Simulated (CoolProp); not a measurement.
The fluid at 370.15 K and 2.46 MPa flows at 1.6 m/s in a round tube of 1 mm bore and 1.5 µm roughness, fully developed (64/Re and Nu = 3.66 if laminar; Colebrook and Gnielinski if turbulent). The same conditions are run with several fluids, on thermodynamics alone (safety and materials aside).

Computed with CoolProp (reference Helmholtz-energy equation of state of each fluid (CHF3 (R23): Penoncello 2003; methane: Setzmann 1991; R407C: Lemmon 2003; R404A: Lemmon 2003; sulfur hexafluoride: Guder 2009)). Blends and air are pseudo-pure fits.

| fluid | Reynolds number | Darcy friction factor | pressure drop (Pa/m) | heat-transfer coefficient (W/(m² K)) | mass flow (kg/h) |
|---|---|---|---|---|---|
| CHF3 (R23) | 5280 | 0.0385 | 3030 | 393 | 0.278 |
| methane | 1520 | 0.0421 | 702 | 169 | 0.0590 |
| R407C | 8230 | 0.0346 | 3800 | 646 | 0.389 |
| R404A | 9510 | 0.0335 | 4230 | 753 | 0.447 |
| sulfur hexafluoride | 10900 | 0.0325 | 5650 | 752 | 0.615 |

Transport values come from each fluid's own correlations.
